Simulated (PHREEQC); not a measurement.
Predominance of Ag at 25 °C: total Ag 0.0008 mol/kgw, in an inert sodium salt; pH is set by adding NaOH or an inert acid, and the ionic strength runs from 0.013 to 0.15 mol/kgw over the map. No CO2 enters from the air. The second axis is pe, inside the stability field of water, with full redox equilibrium. Solids allowed: Ag2O, AgMetal. Others were left out.  Each point names the form that holds most of the Ag.

Equilibrium calculation in PHREEQC: ion-association model, wateq4f.dat.

### Question
Which form predominates at each of these points? (1) pH 9, pe 1 (Eh 0.06 V); (2) pH 1, pe 15 (Eh 0.89 V); (3) pH 13, pe -10 (Eh -0.59 V); (4) pH 2, pe 15 (Eh 0.89 V).

### Answer
(1) AgMetal (solid); (2) Ag+; (3) AgMetal (solid); (4) Ag+.

Phases and species missing from the database can't appear, and slow reactions may keep a real system off this map.
